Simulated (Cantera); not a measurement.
A freely propagating, adiabatic, planar premixed flame of C2H6 : O2 : N2 = 1 : 3.5 : 13.2 (molar parts), equivalence ratio 1.0, unburnt at 350 K and 2780 Torr; mixture-averaged transport, grid criteria slope 0.08 and curve 0.16, no radiation.

Cantera simulation using GRI-Mech 3.0 (53 species, 325 reactions); the numbers are that mechanism's predictions, not measurements. Burning velocities carry a grid error of a few per cent, more on coarse grids.

Task: What does this change do: inlet temperature 350 to 675 K?

Result: 
```csv
quantity,before,after
laminar burning velocity,38.7 cm/s,134 cm/s
thermal thickness,0.129 mm,0.0914 mm
peak x(H2),0.0156,0.0202
peak x(HO2),0.000506,0.000577
peak x(H2O2),0.000225,0.000178
peak x(CH2),4.21e-5,7.70e-5
```
